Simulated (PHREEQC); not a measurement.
Part of a PHREEQC output (ion-association model, phreeqc.dat) (species under 1e-09 mol/kgw left out):

```
Initial solution 1.

-----------------------------Solution composition------------------------------

	Elements           Molality       Moles

	Al                5.800e-02   5.800e-02
	Cl                2.500e-01   2.500e-01
	Mg                1.800e-03   1.800e-03
	S(6)              8.880e-02   8.880e-02

----------------------------Description of solution----------------------------

                                       pH  =   0.806      Charge balance
                                       pe  =   4.000
    Specific Conductance (µS/cm,  25°C)  = 70236
                        Density (g/cm³)  =   1.01063
                               Volume (L)  =   1.00853
                        Activity of water  =   0.990
                 Ionic strength (mol/kgw)  =   4.138e-01
                       Mass of water (kg)  =   1.000e+00
                 Total alkalinity (eq/kg)  =  -2.500e-01
                       Temperature (°C)  =  25.00
                  Electrical balance (eq)  =  -7.353e-13
 Percent error, 100*(Cat-|An|)/(Cat+|An|)  =  -0.00
                               Iterations  =  12
                                  Total H  = 1.112624e+02
                                  Total O  = 5.586142e+01

----------------------------Distribution of species----------------------------

                                               Log       Log       Log    mole V
   Species          Molality    Activity  Molality  Activity     Gamma  cm³/mol

   H+              2.028e-01   1.563e-01    -0.693    -0.806    -0.113      0.00
   H2O             5.551e+01   9.903e-01     1.744    -0.004     0.000     18.07
Al            5.800e-02
   Al+3            2.765e-02   2.656e-03    -1.558    -2.576    -1.018    -40.49
   AlSO4+          2.750e-02   1.867e-02    -1.561    -1.729    -0.168     (0)
   Al(SO4)2-       1.934e-03   1.313e-03    -2.714    -2.882    -0.168     (0)
   AlHSO4+2        9.087e-04   2.589e-04    -3.042    -3.587    -0.545     (0)
   AlOH+2          6.854e-07   1.671e-07    -6.164    -6.777    -0.613    -26.74
Cl            2.500e-01
   Cl-             2.500e-01   1.657e-01    -0.602    -0.781    -0.179     18.63
Mg            1.800e-03
   Mg+2            1.577e-03   4.716e-04    -2.802    -3.326    -0.524    -20.64
   MgSO4           2.234e-04   2.458e-04    -3.651    -3.609     0.041      5.84
S(6)          8.880e-02
   HSO4-           4.626e-02   3.380e-02    -1.335    -1.471    -0.136     40.82
   AlSO4+          2.750e-02   1.867e-02    -1.561    -1.729    -0.168     (0)
   SO4-2           1.004e-02   2.223e-03    -1.998    -2.653    -0.655     16.82
   Al(SO4)2-       1.934e-03   1.313e-03    -2.714    -2.882    -0.168     (0)
   AlHSO4+2        9.087e-04   2.589e-04    -3.042    -3.587    -0.545     (0)
   MgSO4           2.234e-04   2.458e-04    -3.651    -3.609     0.041      5.84

------------------------------Saturation indices-------------------------------

  Phase               SI** log IAP   log K(298 K,   1 atm)

  Al(OH)3(a)      -10.97     -0.17   10.80  Al(OH)3
  Gibbsite         -8.28     -0.17    8.11  Al(OH)3
  H2(g)            -9.66    -12.76   -3.10  H2
  H2O(g)           -1.51     -0.00    1.50  H2O
  O2(g)           -63.97    -66.86   -2.89  O2

**For a gas, SI = log10(fugacity). Fugacity = pressure * phi / 1 atm.
  For ideal gases, phi = 1.
```

Problem. What share of the Mg does its main species hold, and what mean charge does dissolved Mg carry?

Solution. Mg+2 holds 88 % of the Mg; over all its species the charge per Mg is 1.75.

Precipitation was switched off in this run. Complexes and solids missing from the database can't appear. Rows of some solids may be left out of the saturation table. The pe isn't typed and stays at its default of 4, so the indices of metals, sulfur and redox gases mean little. The printed conductance leaves out ions that have no diffusion coefficient in the database.
